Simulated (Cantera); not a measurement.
**Reactions in the system C-Cl-Ti**

Standard-state values (1 bar) from the NASA 1993 polynomials, evaluated with Cantera. Values are per mole of reaction as written; species without (g) are pure solids or liquids, kept so even where they would boil at 1 bar. TiC: taken at fixed stoichiometry.

4 TiCl₂ + CCl₄(g) = C + 4 TiCl₃

| T (K) | ΔH° (kJ) | ΔS° (J/K) | ΔG° (kJ) | log10 K |
|---|---|---|---|---|
| 300 | -729.2 | -94.4 | -700.9 | 122.03 |
| 350 | -727.7 | -89.7 | -696.3 | 103.91 |
| 400 | -726.4 | -86.4 | -691.9 | 90.35 |
| 450 | -725.4 | -84.0 | -687.6 | 79.82 |
| 500 | -724.6 | -82.2 | -683.5 | 71.40 |
| 550 | -723.9 | -80.9 | -679.4 | 64.52 |
| 600 | -723.3 | -79.8 | -675.4 | 58.80 |
| 650 | -722.8 | -79.0 | -671.4 | 53.96 |
| 700 | -722.3 | -78.3 | -667.5 | 49.81 |
| 750 | -721.9 | -77.8 | -663.6 | 46.22 |
| 800 | -721.6 | -77.4 | -659.7 | 43.07 |

4 TiCl₃ + CCl₄(g) = C + 4 TiCl₄(g)

```
T (K)  ΔH° (kJ)  ΔS° (J/K)  ΔG° (kJ)  log10 K
-----  --------  ---------  --------  -------
300       -70.0      555.7    -236.8    41.22
350       -74.0      543.6    -264.2    39.43
400       -77.7      533.6    -291.2    38.02
450       -81.4      525.0    -317.6    36.87
500       -85.0      517.4    -343.7    35.90
550       -88.6      510.5    -369.4    35.08
600       -92.2      504.2    -394.7    34.36
650       -95.9      498.3    -419.8    33.74
700       -99.7      492.7    -444.6    33.17
750      -103.5      487.5    -469.1    32.67
800      -107.3      482.5    -493.3    32.21
```

3 Cl₂(g) + 2 TiC = 2 C + 2 TiCl₃(g)

```tsv
T (K)	ΔH° (kJ)	ΔS° (J/K)	ΔG° (kJ)	log10 K
300	-710.5	-72.5	-688.7	119.91
350	-710.8	-73.6	-685.0	102.24
400	-711.1	-74.5	-681.3	88.97
450	-711.5	-75.2	-677.6	78.65
500	-711.8	-75.9	-673.8	70.39
550	-712.0	-76.4	-670.0	63.63
600	-712.3	-76.8	-666.2	58.00
650	-712.5	-77.1	-662.3	53.23
700	-712.6	-77.4	-658.5	49.13
750	-712.8	-77.6	-654.6	45.59
800	-712.9	-77.7	-650.7	42.49
```
